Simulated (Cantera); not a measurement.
Standard-state values (1 bar) from the NASA 1993 polynomials, evaluated with Cantera. Values are per mole of reaction as written; species without (g) are pure solids or liquids, kept so even where they would boil at 1 bar.

Question: Between 2398 and 2623 K, where is each reaction favourable under standard conditions?
- 3 BN + 2 O3(g) ⇌ 3 NO2(g) + 3 B
- 2 BN + 8 NO(g) ⇌ 5 N2O(g) + B2O3(g)
- 2 BN + 2 N2O(g) ⇌ B2O2(g) + 3 N2(g)

Answer: 
- 3 BN + 2 O3(g) ⇌ 3 NO2(g) + 3 B: ΔG° is 65 kJ at 2398 K and 6 kJ at 2623 K; it stays positive (K < 1). ΔH° is 687 kJ and ΔS° 260 J/K at 2623 K.
- 2 BN + 8 NO(g) ⇌ 5 N2O(g) + B2O3(g): ΔG° is 126 kJ at 2398 K and 197 kJ at 2623 K; it stays positive (K < 1). ΔH° is -626 kJ and ΔS° -314 J/K at 2623 K.
- 2 BN + 2 N2O(g) ⇌ B2O2(g) + 3 N2(g): ΔG° is -934 kJ at 2398 K and -1007 kJ at 2623 K; it stays negative (K > 1). ΔH° is -167 kJ and ΔS° 320 J/K at 2623 K.
